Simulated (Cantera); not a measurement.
**Si + N2O + H2 (thermal oxidation and active oxidation of silicon)**

Input: 1 mol Si, a varied amount of N2O, 200 mol H2, equilibrated at 0.0660 bar.

Equilibrium computed with Cantera from the NASA thermochemical tables; the gas is ideal and each condensed phase is pure. Candidate condensed phases: H2O, Si, SiO2, Si2N2O, Si3N4; 35 gas species. Mutual solubility and eutectic melting of coexisting phases are not modelled. The tables hold silica as quartz up to 1696 K and as liquid above; real silica turns to tridymite and cristobalite and melts near 1996 K. Equilibrium is a limit: real reactors are often held back by kinetics, nucleation or transport.

### Question
Map the stable condensed phases over T = 1400, 1450, 1500, 1550, 1600, 1650, 1700, 1750, 1800, 1850, 1900, 1950, 2000 K and n(N2O) in mol = 0.59, 0.7, 0.83, 0.99, 1.2, 1.4, 1.7, 2, 2.4, 2.8, 3.3, 4.

### Answer
```
T in K \ n(N2O) in mol
         0.59  0.7 0.83 0.99  1.2  1.4  1.7    2  2.4  2.8  3.3    4
   2000     A    A    B    B    B    B    B    B    B    B    B    B
   1950     A    A    A    B    B    B    B    B    B    B    B    B
   1900     A    A    A    B    B    B    B    B    B    B    B    B
   1850     A    A    A    B    B    B    B    B    B    B    B    B
   1800     A    A    A    B    B    B    B    B    C    C    C    C
   1750     A    A    A    B    B    B    C    C    C    C    C    C
   1700     A    A    A    D    C    C    C    C    C    C    C    C
   1650     E    D    D    D    C    C    C    C    C    C    C    C
   1600     D    D    D    D    C    C    C    C    C    C    C    C
   1550     D    D    F    F    F    F    F    C    C    C    C    C
   1500     D    F    F    F    F    F    F    C    C    C    C    C
   1450     F    F    F    F    F    F    F    C    C    C    C    C
   1400     F    F    F    F    F    F    F    F    C    C    C    C
```
A: Si; B: gas only; C: SiO2; D: Si2N2O; E: Si + Si2N2O; F: SiO2 + Si2N2O.
